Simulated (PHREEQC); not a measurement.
Consider water at 10 °C with 0.0011 mol/kgw NaH2PO4, 0.057 mol/kgw HNO3 and 0.091 mol/kgw H3AsO4. Closed to the air; pH follows from the charge balance.

All values are PHREEQC results (ion-association model, wateq4f.dat), not measurements.

Each row changes one thing in this solution. This is a speciation only: nothing precipitates in the calculation.

```tsv
case	pH	ionic strength (mol/kgw)	H2AsO4- (mol/kgw)	H2PO4- (mol/kgw)	HAsO4-2 (mol/kgw)	HPO4-2 (mol/kgw)
as made	1.25	0.0677	0.0105	0.000169	2.29e-8	3.22e-10
temperature from 10 to 5 °C	1.25	0.0681	0.0109	0.000178	2.30e-8	3.25e-10
temperature from 10 to 20 °C	1.26	0.0669	0.00972	0.000154	2.27e-8	3.17e-10
0.015 mol/kgw NaHCO3 added	1.34	0.0699	0.0127	0.000203	3.45e-8	4.82e-10
0.0027 mol/kgw Ca(OH)2 added	1.28	0.0711	0.0112	0.000180	2.67e-8	3.74e-10
```

H3PO4, which wateq4f.dat lacks, is added to it with the constant of phreeqc.dat. Constants without temperature data keep their 25 °C values here.
